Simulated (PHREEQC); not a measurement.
Part of a PHREEQC output (Pitzer model, pitzer.dat) (species under 1e-09 mol/kgw left out):

```
Initial solution 1.

-----------------------------Solution composition------------------------------

	Elements           Molality       Moles

	K                 1.119e-01   1.119e-01
	Si                9.600e-04   9.600e-04

----------------------------Description of solution----------------------------

                                       pH  =  12.939      Charge balance
                                       pe  =   4.000
    Specific Conductance (µS/cm,  25°C)  = 24863
                        Density (g/cm³)  =   1.00273
                               Volume (L)  =   1.00360
                        Activity of water  =   0.996
                 Ionic strength (mol/kgw)  =   1.125e-01
                       Mass of water (kg)  =   1.000e+00
                 Total alkalinity (eq/kg)  =   1.119e-01
                       Temperature (°C)  =  25.00
                  Electrical balance (eq)  =  -1.189e-10
 Percent error, 100*(Cat-|An|)/(Cat+|An|)  =  -0.00
                               Iterations  =  17
                         Gamma iterations  =   3
                      Osmotic coefficient  =   0.93801
                         Density of water  =   0.99704
                                  Total H  = 1.111251e+02
                                  Total O  = 5.562042e+01

----------------------------Distribution of species----------------------------

                                                    MacInnes  MacInnes
                                MacInnes       Log       Log       Log    mole V
   Species          Molality    Activity  Molality  Activity     Gamma  cm³/mol

   OH-             1.104e-01   8.761e-02    -0.957    -1.057    -0.100     -3.70
   H2O             5.551e+01   9.962e-01     1.744    -0.002     0.000     18.07
K             1.119e-01
   K+              1.119e-01   8.650e-02    -0.951    -1.063    -0.112      9.26
Si            9.600e-04
   H2SiO4-2        5.985e-04   1.572e-04    -3.223    -3.804    -0.581     (0)
   H3SiO4-         3.613e-04   2.660e-04    -3.442    -3.575    -0.133     28.26
   H4SiO4          2.062e-07   2.076e-07    -6.686    -6.683     0.003     52.08

------------------------------Saturation indices-------------------------------

  Phase               SI** log IAP   log K(298 K,   1 atm)

  Chalcedony       -3.13     -6.68   -3.55  SiO2
  H2O(g)           -1.50     -0.00    1.50  H2O
  Quartz           -2.70     -6.68   -3.98  SiO2
  SiO2(a)          -4.02     -6.68   -2.66  SiO2

**For a gas, SI = log10(fugacity). Fugacity = pressure * phi / 1 atm.
  For ideal gases, phi = 1.
```

**Question.** What share of the Si does its main species hold, and what mean charge does dissolved Si carry?

**Answer.** H2SiO4-2 holds 62 % of the Si; over all its species the charge per Si is -1.62.

This is a speciation only: nothing precipitates in the calculation. Rows of some solids may be left out of the saturation table. The pe isn't typed and stays at its default of 4, so the indices of metals, sulfur and redox gases mean little.
